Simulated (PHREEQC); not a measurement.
Part of a PHREEQC output (ion-association model with all activity coefficients set to 1, phreeqc.dat) (species under 1e-09 mol/kgw left out):

```
Initial solution 1.

-----------------------------Solution composition------------------------------

	Elements           Molality       Moles

	C(4)              1.900e-03   1.900e-03
	Cl                9.500e-02   9.500e-02
	K                 1.900e-03   1.900e-03
	Li                9.500e-02   9.500e-02
	Na                2.600e-02   2.600e-02
	S(6)              1.300e-02   1.300e-02

----------------------------Description of solution----------------------------

                                       pH  =   8.242      Charge balance
                                       pe  =   4.000
    Specific Conductance (µS/cm,  25°C)  = 10966
                        Density (g/cm³)  =   1.00126
                               Volume (L)  =   1.00480
                        Activity of water  =   0.996
                 Ionic strength (mol/kgw)  =   1.268e-01
                       Mass of water (kg)  =   1.000e+00
                 Total alkalinity (eq/kg)  =   1.900e-03
                       Total CO2 (mol/kg)  =   1.900e-03
                       Temperature (°C)  =  25.00
                  Electrical balance (eq)  =   1.452e-13
 Percent error, 100*(Cat-|An|)/(Cat+|An|)  =   0.00
                               Iterations  =   6
                                  Total H  = 1.110143e+02
                                  Total O  = 5.556389e+01

----------------------------Distribution of species----------------------------

                                               Log       Log       Log    mole V
   Species          Molality    Activity  Molality  Activity     Gamma  cm³/mol

   OH-             1.759e-06   1.759e-06    -5.755    -5.755    -0.000     -3.66
   H+              5.731e-09   5.731e-09    -8.242    -8.242    -0.000      0.00
   H2O             5.551e+01   9.961e-01     1.744    -0.002     0.000     18.07
C(4)          1.900e-03
   HCO3-           1.829e-03   1.829e-03    -2.738    -2.738    -0.000     25.28
   NaHCO3          2.562e-05   2.562e-05    -4.591    -4.591     0.000      1.80
   CO2             2.366e-05   2.366e-05    -4.626    -4.626     0.000     34.43
   CO3-2           1.497e-05   1.497e-05    -4.825    -4.825    -0.000     -3.99
   NaCO3-          6.942e-06   6.942e-06    -5.159    -5.159    -0.000     -0.13
Cl            9.500e-02
   Cl-             9.500e-02   9.500e-02    -1.022    -1.022    -0.000     18.38
K             1.900e-03
   K+              1.793e-03   1.793e-03    -2.746    -2.746    -0.000      9.27
   KSO4-           1.066e-04   1.066e-04    -3.972    -3.972    -0.000     34.41
Li            9.500e-02
   Li+             9.162e-02   9.162e-02    -1.038    -1.038    -0.000     -1.11
   LiSO4-          3.382e-03   3.382e-03    -2.471    -2.471    -0.000     (0)
Na            2.600e-02
   Na+             2.491e-02   2.491e-02    -1.604    -1.604    -0.000     -1.04
   NaSO4-          1.056e-03   1.056e-03    -2.976    -2.976    -0.000     16.69
   NaHCO3          2.562e-05   2.562e-05    -4.591    -4.591     0.000      1.80
   NaCO3-          6.942e-06   6.942e-06    -5.159    -5.159    -0.000     -0.13
S(6)          1.300e-02
   SO4-2           8.456e-03   8.456e-03    -2.073    -2.073    -0.000     15.74
   LiSO4-          3.382e-03   3.382e-03    -2.471    -2.471    -0.000     (0)
   NaSO4-          1.056e-03   1.056e-03    -2.976    -2.976    -0.000     16.69
   KSO4-           1.066e-04   1.066e-04    -3.972    -3.972    -0.000     34.41
   HSO4-           4.712e-09   4.712e-09    -8.327    -8.327    -0.000     40.57

------------------------------Saturation indices-------------------------------

  Phase               SI** log IAP   log K(298 K,   1 atm)

  CO2(g)           -3.16     -4.63   -1.47  CO2
  H2(g)           -24.53    -27.63   -3.10  H2
  H2O(g)           -1.50     -0.00    1.50  H2O
  Halite           -4.20     -2.63    1.57  NaCl
  O2(g)           -34.22    -37.12   -2.89  O2
  Sylvite          -4.67     -3.77    0.90  KCl

**For a gas, SI = log10(fugacity). Fugacity = pressure * phi / 1 atm.
  For ideal gases, phi = 1.
```

Task: What share of the C does its main species hold, and what mean charge does dissolved C carry?

Result: HCO3- holds 96 % of the C; over all its species the charge per C is -0.98.

Precipitation was switched off in this run. Complexes and solids missing from the database can't appear. Rows of some solids may be left out of the saturation table. The pe isn't typed and stays at its default of 4, so the indices of metals, sulfur and redox gases mean little.
